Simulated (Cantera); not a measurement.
A Cantera script and what it prints.

```python
import numpy as np
import cantera as ct

gas_names = """
    C CF CF2 CF3 CF4 C2 C2F2 C2F4 C3 C4 C5 F F2
""".split()
cond_names = """
    C(gr)
""".split()


# ... load() reads the species with a 1 bar reference pressure and builds the phases ...
atoms = {
    'c-C4F8': {'C': 4, 'F': 8},
    'F2': {'F': 2},
}
top_T = {'C(gr)': 4500}  # K; cautious upper limits of use, not melting points


# ... equilibrate(T, P, feed) seeds the gas with the atoms and calls Mixture.equilibrate('TP', solver="vcs", rtol=1e-11, max_steps=5000) ...
results = []
feed = {'c-C4F8': 1, 'F2': 0.01}  # mol
P = 10000  # Pa
for T in [723, 923, 1123, 1323, 1523, 1723, 1923, 2123, 2323, 2523, 2723, 2923, 3123]:
    mix = equilibrate(T, P, feed)
    results.append((T, P, feed, dict(zip(mix.species_names, mix.species_moles))))

top = {s: max(r[3][s] / sum(r[3][g] for g in gas_names) for r in results) for s in gas_names}
cols = sorted((s for s in top if top[s] > 1e-05), key=lambda s: -top[s])[:7]
seen = [c for c in cond_names if any(r[3].get(c, 0) > 1e-12 for r in results)]
print("log10 of partial pressures in bar; condensed amounts in mol")
print(f"{'T/K':>10s}" + "".join(f"{s[:9]:>10s}" for s in cols + seen))
for T, P, feed, n in results:
    ng = sum(n[g] for g in gas_names)
    print(f"{T:10.4g}" + "".join(f"{np.log10(max(n[s] / ng * P / 1e5, 1e-99)):10.3f}" for s in cols)
          + "".join(f"{n.get(c, 0):10.4g}" for c in seen))
```

Result:

```
log10 of partial pressures in bar; condensed amounts in mol
       T/K       CF4         F       CF2        CF       CF3        C3         C     C(gr)
       723    -1.000   -17.773   -15.441   -27.992   -13.800   -49.057   -43.683     1.995
       923    -1.000   -12.836   -11.000   -20.340   -10.215   -35.912   -32.420     1.995
      1123    -1.000    -9.653    -8.152   -15.423    -7.913   -27.474   -25.169     1.995
      1323    -1.000    -7.429    -6.174   -12.000    -6.312   -21.609   -20.113     1.995
      1523    -1.000    -5.789    -4.722    -9.483    -5.134   -17.302   -16.386     1.995
      1723    -1.001    -4.528    -3.615    -7.556    -4.234   -14.010   -13.528     1.992
      1923    -1.010    -3.531    -2.746    -6.037    -3.530   -11.415   -11.266     1.977
      2123    -1.053    -2.731    -2.063    -4.816    -2.987    -9.320    -9.433     1.907
      2323    -1.207    -2.097    -1.561    -3.839    -2.629    -7.594    -7.917     1.682
      2523    -1.643    -1.640    -1.294    -3.096    -2.558    -6.150    -6.643     1.246
      2723    -2.482    -1.368    -1.303    -2.582    -2.850    -4.924    -5.557     1.179
      2923    -3.552    -1.218    -1.486    -2.226    -3.362    -3.872    -4.622     1.622
      3123    -4.729    -1.149    -1.769    -1.979    -3.993    -2.960    -3.807     1.822
```

Equilibrium computed with Cantera from the NASA thermochemical tables; the gas is ideal and each condensed phase is pure. The feed counts by its element totals alone. The tables' values for C2F4 are old estimates; treat these amounts as uncertain. Condensed phases not in the tables: fluorocarbon polymer. Gases not in the tables: C2F6 and larger saturated fluorocarbons.
